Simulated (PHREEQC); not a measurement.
Part of a PHREEQC output (ion-association model, wateq4f.dat) (species under 1e-09 mol/kgw left out):

```
Initial solution 1.

-----------------------------Solution composition------------------------------

	Elements           Molality       Moles

	B                 2.480e-04   2.480e-04
	Cl                2.200e-04   2.200e-04
	Li                2.200e-04   2.200e-04
	Na                2.612e-02   2.612e-02
	S(6)              1.300e-02   1.300e-02

----------------------------Description of solution----------------------------

                                       pH  =   9.055      Charge balance
                                       pe  =   4.000
                        Activity of water  =   0.999
                 Ionic strength (mol/kgw)  =   3.779e-02
                       Mass of water (kg)  =   1.000e+00
                 Total alkalinity (eq/kg)  =   1.240e-04
                       Temperature (°C)  =  25.00
                  Electrical balance (eq)  =  -1.388e-17
 Percent error, 100*(Cat-|An|)/(Cat+|An|)  =  -0.00
                               Iterations  =   7
                                  Total H  = 1.110131e+02
                                  Total O  = 5.555897e+01

----------------------------Distribution of species----------------------------

                                               Log       Log       Log    mole V
   Species          Molality    Activity  Molality  Activity     Gamma  cm³/mol

   OH-             1.367e-05   1.134e-05    -4.864    -4.945    -0.081     (0)
   H+              1.019e-09   8.819e-10    -8.992    -9.055    -0.063      0.00
   H2O             5.551e+01   9.993e-01     1.744    -0.000     0.000     18.07
B             2.480e-04
   H3BO3           1.377e-04   1.389e-04    -3.861    -3.857     0.004     (0)
   H2BO3-          1.103e-04   9.061e-05    -3.957    -4.043    -0.085     (0)
Cl            2.200e-04
   Cl-             2.200e-04   1.828e-04    -3.658    -3.738    -0.080     (0)
Li            2.200e-04
   Li+             2.143e-04   1.817e-04    -3.669    -3.741    -0.072     (0)
   LiSO4-          5.748e-06   4.834e-06    -5.241    -5.316    -0.075     (0)
Na            2.612e-02
   Na+             2.535e-02   2.128e-02    -1.596    -1.672    -0.076     (0)
   NaSO4-          7.704e-04   6.501e-04    -3.113    -3.187    -0.074     (0)
S(6)          1.300e-02
   SO4-2           1.222e-02   6.097e-03    -1.913    -2.215    -0.302     (0)
   NaSO4-          7.704e-04   6.501e-04    -3.113    -3.187    -0.074     (0)
   LiSO4-          5.748e-06   4.834e-06    -5.241    -5.316    -0.075     (0)

------------------------------Saturation indices-------------------------------

  Phase               SI** log IAP   log K(298 K,   1 atm)

  H2(g)           -26.11    -29.26   -3.15  H2
  H2O(g)           -1.51     -0.00    1.51  H2O
  Halite           -6.99     -5.41    1.58  NaCl
  Mirabilite       -4.45     -5.56   -1.11  Na2SO4:10H2O
  O2(g)           -30.97    -33.86   -2.89  O2
  Thenardite       -5.38     -5.56   -0.18  Na2SO4

**For a gas, SI = log10(fugacity). Fugacity = pressure * phi / 1 atm.
  For ideal gases, phi = 1.
```

What share of the Li does its main species hold, and what mean charge does dissolved Li carry?

Li+ holds 97 % of the Li; over all its species the charge per Li is 0.95.

Precipitation was switched off in this run. Complexes and solids missing from the database can't appear. Rows of some solids may be left out of the saturation table. The pe isn't typed and stays at its default of 4, so the indices of metals, sulfur and redox gases mean little.
